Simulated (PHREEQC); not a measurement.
Acid mine or pickling water (model solution)

A made-up water analysis in mg/L, 70 °C, pH 2.83, pe 12.8:

```json
[
 {"constituent": "Na", "mg/L": "74.9"},
 {"constituent": "K", "mg/L": "41.8"},
 {"constituent": "Ca", "mg/L": "233"},
 {"constituent": "Mg", "mg/L": "14.5"},
 {"constituent": "Cl", "mg/L": "55.6"},
 {"constituent": "S(6) as SO4", "mg/L": "908"},
 {"constituent": "Mn(2)", "mg/L": "8.15"},
 {"constituent": "Sr", "mg/L": "0.391"},
 {"constituent": "Br", "mg/L": "0.383"}
]
```

Valence states are taken as typed.

Equilibrium calculation in PHREEQC: ion-association model, phreeqc.dat.

Each row changes one thing in this solution. No solid was allowed to form.

| case | ionic strength (mol/kgw) | CaSO4 (mol/kgw) | HSO4- (mol/kgw) | MgSO4 (mol/kgw) | Mg+2 (mol/kgw) | MnSO4 (mol/kgw) | SI of Gypsum (CaSO4:2H2O) | SI of Celestite (SrSO4) |
|---|---|---|---|---|---|---|---|---|
| as made | 0.0253 | 0.00159 | 0.00159 | 0.000304 | 0.000293 | 5.60e-5 | -0.48 | -1.39 |
| temperature from 70 to 40 °C at the same typed pH | 0.0268 | 0.00159 | 0.000846 | 0.000237 | 0.000360 | 4.62e-5 | -0.49 | -1.48 |
| Sr from 0.391 to 0.196 mg/L | 0.0253 | 0.00159 | 0.00159 | 0.000304 | 0.000293 | 5.60e-5 | -0.48 | -1.69 |

Away from 25 °C the constants follow the database's enthalpies or fits; those with neither stay at their 25 °C values.
